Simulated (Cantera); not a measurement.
# SiC + Si + H₂ (sublimation and decomposition of ceramics)

Feed: 1 mol SiC, 0.009 mol Si, 1.5 mol H₂.

Cantera equilibrium calculation (NASA polynomials, part measured and part estimated; ideal gas, pure solids and liquids). Candidate condensed phases: C, C₆H₆, C₇H₈, C₈H₁₈, Si, SiC; 87 gas species. Mutual solubility and eutectic melting of coexisting phases are not modelled. Equilibrium is a limit: real reactors are often held back by kinetics, nucleation or transport.

Question: Map the stable condensed phases over T = 1450, 1550, 1650, 1750, 1850, 1950, 2050, 2150, 2250, 2350, 2450, 2550 °C and P in Pa = 1, 10, 100, 1000, 10000, 100000, 1000000.

Answer: 
```
T in °C \ P in Pa
               1      10     100    1000   10000  100000 1000000
   2550        A       A       A       B       B       C       D
   2450        A       A       B       B       E       C       D
   2350        A       B       B       B       C       C       D
   2250        A       B       B       E       C       C       D
   2150        B       B       B       E       C       D       D
   2050        B       B       E       E       C       D       D
   1950        B       B       E       C       C       D       D
   1850        B       E       E       C       D       D       D
   1750        B       E       C       C       D       D       D
   1650        E       E       C       D       D       D       D
   1550        E       C       D       D       D       D       D
   1450        C       C       D       D       D       D       D
```
A: gas only; B: C; C: SiC; D: Si + SiC; E: C + SiC.
